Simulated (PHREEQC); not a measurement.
Hard or scaling water (model solution)

Consider water at 25 °C with 0.23 mol/kgw SrCl2, 8.2e-05 mol/kgw CO2 and 0.016 mol/kgw MgSO4. Closed to the air; pH follows from the charge balance.

All values are PHREEQC results (ion-association model, wateq4f.dat), not measurements.

The pH is 5.08 and the ionic strength is 0.713 mol/kgw. The activity of water comes out as 0.988.

```csv
species,molality,activity,log γ
Cl-,0.460,0.285,-0.208
Sr+2,0.221,0.0537,-0.614
Mg+2,0.0151,0.00436,-0.539
SrSO4,0.00924,0.0109,0.071
SO4-2,0.00586,0.00104,-0.750
MgSO4,0.000902,0.00106,0.071
```

Precipitation was switched off in this run. Saturation is exceeded, for instance for Celestite; the values hold only as long as no solid forms. Ionic strength above about 0.7 mol/kgw puts this run outside the model's range.
